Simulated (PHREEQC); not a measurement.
Part of a PHREEQC output (ion-association model, phreeqc.dat) (species under 1e-09 mol/kgw left out):

```
Initial solution 1.

-----------------------------Solution composition------------------------------

	Elements           Molality       Moles

	C(4)              1.000e-03   1.000e-03
	K                 2.076e-03   2.076e-03
	P                 7.600e-05   7.600e-05

----------------------------Description of solution----------------------------

                                       pH  =  10.458      Charge balance
                                       pe  =   4.000
    Specific Conductance (µS/cm,  25°C)  = 310
                        Density (g/cm³)  =   0.99717
                               Volume (L)  =   1.00299
                        Activity of water  =   1.000
                 Ionic strength (mol/kgw)  =   2.769e-03
                       Mass of water (kg)  =   1.000e+00
                 Total alkalinity (eq/kg)  =   2.000e-03
                       Total CO2 (mol/kg)  =   1.000e-03
                       Temperature (°C)  =  25.00
                  Electrical balance (eq)  =   9.813e-15
 Percent error, 100*(Cat-|An|)/(Cat+|An|)  =   0.00
                               Iterations  =   9
                                  Total H  = 1.110132e+02
                                  Total O  = 5.550983e+01

----------------------------Distribution of species----------------------------

                                               Log       Log       Log    mole V
   Species          Molality    Activity  Molality  Activity     Gamma  cm³/mol

   OH-             3.081e-04   2.906e-04    -3.511    -3.537    -0.025     -4.09
   H2O             5.551e+01   9.999e-01     1.744    -0.000     0.000     18.07
C(4)          1.000e-03
   CO3-2           6.147e-04   4.903e-04    -3.211    -3.310    -0.098     -5.19
   HCO3-           3.853e-04   3.641e-04    -3.414    -3.439    -0.025     24.71
   CO2             2.849e-08   2.851e-08    -7.545    -7.545     0.000     34.43
K             2.076e-03
   K+              2.076e-03   1.958e-03    -2.683    -2.708    -0.025      9.03
   KHPO4-          2.396e-07   2.264e-07    -6.621    -6.645    -0.025     38.13
P             7.600e-05
   HPO4-2          7.443e-05   5.929e-05    -4.128    -4.227    -0.099      6.79
   PO4-3           1.291e-06   7.675e-07    -5.889    -6.115    -0.226    -23.06
   KHPO4-          2.396e-07   2.264e-07    -6.621    -6.645    -0.025     38.13
   H2PO4-          3.519e-08   3.325e-08    -7.454    -7.478    -0.025     33.23

------------------------------Saturation indices-------------------------------

  Phase               SI** log IAP   log K(298 K,   1 atm)

  CO2(g)           -6.08     -7.55   -1.47  CO2
  H2(g)           -28.97    -32.07   -3.10  H2
  H2O(g)           -1.50     -0.00    1.50  H2O
  O2(g)           -25.36    -28.25   -2.89  O2

**For a gas, SI = log10(fugacity). Fugacity = pressure * phi / 1 atm.
  For ideal gases, phi = 1.
```

Question: What share of the P does its main species hold, and what mean charge does dissolved P carry?

Answer: HPO4-2 holds 98 % of the P; over all its species the charge per P is -2.01.

This is a speciation only: nothing precipitates in the calculation. Rows of some solids may be left out of the saturation table. The pe isn't typed and stays at its default of 4, so the indices of metals, sulfur and redox gases mean little.
